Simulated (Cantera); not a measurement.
Feed: 1 mol Si, 9.2 mol NH₃, 12 mol CO, equilibrated at 100 Torr.

Method: chemical equilibrium by Gibbs-energy minimisation in Cantera with the NASA 1993 tables (ideal gas, pure condensed phases). Candidate condensed phases: C, C₆H₆, C₇H₈, C₈H₁₈, H₂O, Si, SiC, SiO₂, Si₂N₂O, Si₃N₄; 151 gas species. Rates play no part.

Task: Which condensed phases are stable at each of these points (T (°C)): 327, 377, 427, 477, 527, 577, 627, 677, 727, 777?

Result: 
| T (°C) | condensed phases | Si condensed (%) |
|---|---|---|
| 327 | C(graphite) + SiO₂(α-quartz) | 100.0 |
| 377 | C(graphite) + SiO₂(α-quartz) | 100.0 |
| 427 | C(graphite) + SiO₂(α-quartz) | 100.0 |
| 477 | C(graphite) + SiO₂(α-quartz) | 100.0 |
| 527 | C(graphite) + SiO₂(α-quartz) | 100.0 |
| 577 | C(graphite) + SiO₂(β-quartz) | 100.0 |
| 627 | C(graphite) + SiO₂(β-quartz) | 100.0 |
| 677 | C(graphite) + SiO₂(β-quartz) | 100.0 |
| 727 | C(graphite) + SiO₂(β-quartz) | 100.0 |
| 777 | C(graphite) + SiO₂(β-quartz) | 100.0 |

From 327 °C to 527 °C the condensed part is C(graphite) + SiO₂(α-quartz). From 577 °C to 777 °C the condensed part is C(graphite) + SiO₂(β-quartz).
